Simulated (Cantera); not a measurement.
Standard-state values (1 bar) from the NASA 1993 polynomials, evaluated with Cantera. Values are per mole of reaction as written; species without (g) are pure solids or liquids, kept so even where they would boil at 1 bar. The tables' values for SiF₂ are old estimates. The tables hold silica as quartz up to 1696 K and as liquid above; real silica melts near 1996 K as cristobalite.

**Question.** Between 2200 and 2450 K, where is each reaction favourable under standard conditions?
- 2 SiF₂(g) + SiO₂ = SiF₄(g) + 2 SiO(g)

**Answer.** 
- 2 SiF₂(g) + SiO₂ = SiF₄(g) + 2 SiO(g): ΔG° is -39 kJ at 2200 K and -71 kJ at 2450 K; it stays negative (K > 1). ΔH° is 235 kJ and ΔS° 125 J/K at 2450 K.
